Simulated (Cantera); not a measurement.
What does this Cantera script print?

```python
import numpy as np
import cantera as ct

gas_names = """
    N2 NO NO2 O TiO
""".split()
cond_names = """
    TiO(a) TiO(b) TiO(L) TiN(s) TiN(L) Ti2O3(a) Ti2O3(b) Ti2O3(L) TiO2(ru) TiO2(L)
""".split()


# ... load() reads the species with a 1 bar reference pressure and builds the phases ...
species = {s.name: s for s in load("nasa_gas.yaml", gas_names) + load("nasa_condensed.yaml", cond_names)}
# Each term lists the table entries of one substance; the one whose range holds T is used.
reactions = {
    'TiO + N2(g) = TiN + NO(g)':
        [(-1, ['TiO(a)', 'TiO(b)', 'TiO(L)']), (-1, ['N2']), (1, ['TiN(s)', 'TiN(L)']), (1, ['NO'])],
    'Ti2O3 + 2 NO2(g) = 2 TiN + 7 O(g)':
        [(-1, ['Ti2O3(a)', 'Ti2O3(b)', 'Ti2O3(L)']), (-2, ['NO2']), (2, ['TiN(s)', 'TiN(L)']), (7, ['O'])],
    'N2(g) + 4 TiO(g) = 2 TiN + 2 TiO2':
        [(-1, ['N2']), (-4, ['TiO']), (2, ['TiN(s)', 'TiN(L)']), (2, ['TiO2(ru)', 'TiO2(L)'])],
}


def pick(names, T):
    return next(species[n] for n in names if species[n].thermo.min_temp <= T <= species[n].thermo.max_temp)


results = []
for label, terms in reactions.items():
    print(label)
    print("     T/K   dH/kJ  dS/(J/K)   dG/kJ   log10 K")
    for T in [1775, 1975, 2175, 2375, 2575]:
        used = [(nu, pick(names, T)) for nu, names in terms]
        dH = sum(nu * s.thermo.h(T) for nu, s in used) / 1e6
        dS = sum(nu * s.thermo.s(T) for nu, s in used) / 1e3
        dG = dH - T * dS / 1e3
        logK = -dG * 1e6 / (ct.gas_constant * T * np.log(10))
        results.append((label, T, dH, dS, dG, logK, [s.name for _, s in used]))
        print(f"{T:8g} {dH:8.1f} {dS:8.1f} {dG:8.1f} {logK:8.2f}")
```

It prints:

```
TiO + N2(g) = TiN + NO(g)
     T/K   dH/kJ  dS/(J/K)   dG/kJ   log10 K
    1775    283.0      3.8    276.3    -8.13
    1975    280.1      2.2    275.7    -7.29
    2175    236.8    -19.2    278.5    -6.69
    2375    236.2    -19.4    282.3    -6.21
    2575    236.0    -19.5    286.2    -5.81
Ti2O3 + 2 NO2(g) = 2 TiN + 7 O(g)
     T/K   dH/kJ  dS/(J/K)   dG/kJ   log10 K
    1775   2529.2    653.3   1369.6   -40.30
    1975   2528.5    652.9   1238.9   -32.77
    2175   2423.3    603.2   1111.3   -26.69
    2375   2422.8    603.0    990.7   -21.79
    2575   2422.8    603.0    870.1   -17.65
N2(g) + 4 TiO(g) = 2 TiN + 2 TiO2
     T/K   dH/kJ  dS/(J/K)   dG/kJ   log10 K
    1775  -2680.5   -852.6  -1167.2    34.35
    1975  -2663.3   -843.4   -997.6    26.38
    2175  -2509.5   -771.0   -832.7    20.00
    2375  -2482.5   -759.1   -679.7    14.95
    2575  -2455.0   -748.0   -529.0    10.73
```

Standard-state values (1 bar) from the NASA 1993 polynomials, evaluated with Cantera. TiN, TiO: taken at fixed stoichiometry. Condensed species are held in their standard states even where they would react or evaporate.
